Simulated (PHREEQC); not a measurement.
A made-up water analysis in mg/L, 95 °C, pH 6.47, pe -1.1:

```json
[
 {"constituent": "Na", "mg/L": "3810"},
 {"constituent": "K", "mg/L": "171"},
 {"constituent": "Ca", "mg/L": "979"},
 {"constituent": "Mg", "mg/L": "1210"},
 {"constituent": "Cl", "mg/L": "10300"},
 {"constituent": "S(6) as SO4", "mg/L": "1150"},
 {"constituent": "Alkalinity as HCO3", "mg/L": "20.7"},
 {"constituent": "Fe(2)", "mg/L": "93.2"},
 {"constituent": "Ba", "mg/L": "2.75"},
 {"constituent": "N(-3) as NH4", "mg/L": "20.2"},
 {"constituent": "B", "mg/L": "2.45"}
]
```

Valence states are taken as typed.

Equilibrium calculation in PHREEQC: ion-association model, phreeqc.dat.

**Question.** The ionic strength comes out as 0.381 mol/kgw. What activity coefficients do NH4+, Mg+2, FeOH+, HCO3-, FeHCO3+ get?

**Answer.** NH4+ 0.58, Mg+2 0.25, FeOH+ 0.66, HCO3- 0.67, FeHCO3+ 0.70.

No solid was allowed to form. The solution is supersaturated, for example in Barite, Siderite, so a real one may precipitate; this is no full list. Species that the database lacks are ignored. Constants without temperature data keep their 25 °C values here.
